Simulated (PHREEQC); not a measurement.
Part of a PHREEQC output (Pitzer model, pitzer.dat) (species under 1e-09 mol/kgw left out):

```
Initial solution 1.

-----------------------------Solution composition------------------------------

	Elements           Molality       Moles

	C(4)              1.700e-04   1.700e-04
	Cl                1.800e-02   1.800e-02
	K                 1.800e-02   1.800e-02
	Na                2.417e-02   2.417e-02

----------------------------Description of solution----------------------------

                                       pH  =  11.829      Charge balance
                                       pe  =   4.000
    Specific Conductance (µS/cm,  40°C)  = 10314
                        Density (g/cm³)  =   0.99411
                               Volume (L)  =   1.00826
                        Activity of water  =   0.999
                 Ionic strength (mol/kgw)  =   4.234e-02
                       Mass of water (kg)  =   1.000e+00
                 Total alkalinity (eq/kg)  =   2.417e-02
                       Total CO2 (mol/kg)  =   1.700e-04
                       Temperature (°C)  =  40.00
                  Electrical balance (eq)  =  -1.325e-11
 Percent error, 100*(Cat-|An|)/(Cat+|An|)  =  -0.00
                               Iterations  =  14
                         Gamma iterations  =   3
                      Osmotic coefficient  =   0.94434
                         Density of water  =   0.99221
                                  Total H  = 1.110363e+02
                                  Total O  = 5.553056e+01

----------------------------Distribution of species----------------------------

                                                    MacInnes  MacInnes
                                MacInnes       Log       Log       Log    mole V
   Species          Molality    Activity  Molality  Activity     Gamma  cm³/mol

   OH-             2.383e-02   1.970e-02    -1.623    -1.706    -0.083     -3.55
   H2O             5.551e+01   9.986e-01     1.744    -0.001     0.000     18.16
C(4)          1.700e-04
   CO3-2           1.679e-04   7.481e-05    -3.775    -4.126    -0.351     -2.12
   HCO3-           2.143e-06   1.895e-06    -5.669    -5.722    -0.054     25.78
Cl            1.800e-02
   Cl-             1.800e-02   1.481e-02    -1.745    -1.830    -0.085     18.47
K             1.800e-02
   K+              1.800e-02   1.490e-02    -1.745    -1.827    -0.082      9.56
Na            2.417e-02
   Na+             2.417e-02   1.999e-02    -1.617    -1.699    -0.083     -0.60

------------------------------Saturation indices-------------------------------

  Phase               SI** log IAP   log K(313 K,   1 atm)

  CO2(g)           -9.64    -11.26   -1.63  CO2
  H2O(g)           -1.14     -0.00    1.14  H2O
  Halite           -5.14     -3.53    1.61  NaCl
  Kalicinite       -7.84    -17.78   -9.94  KHCO3
  Nahcolite        -6.91    -17.65  -10.74  NaHCO3
  Natron           -6.71     -7.53   -0.82  Na2CO3:10H2O
  Sylvite          -4.70     -3.66    1.04  KCl
  Trona           -13.80    -25.18  -11.38  Na3H(CO3)2:2H2O

**For a gas, SI = log10(fugacity). Fugacity = pressure * phi / 1 atm.
  For ideal gases, phi = 1.
```

Q: What share of the C does its main species hold, and what mean charge does dissolved C carry?

A: CO3-2 holds 99 % of the C; over all its species the charge per C is -1.99.

This is a speciation only: nothing precipitates in the calculation. Complexes and solids missing from the database can't appear. At this temperature some constants are extrapolated from 25 °C, and those without enthalpy data are left unchanged. Rows of some solids may be left out of the saturation table. The pe isn't typed and stays at its default of 4, so the indices of metals, sulfur and redox gases mean little. Solids whose constants lack an enthalpy keep their 25 °C log K in the table.
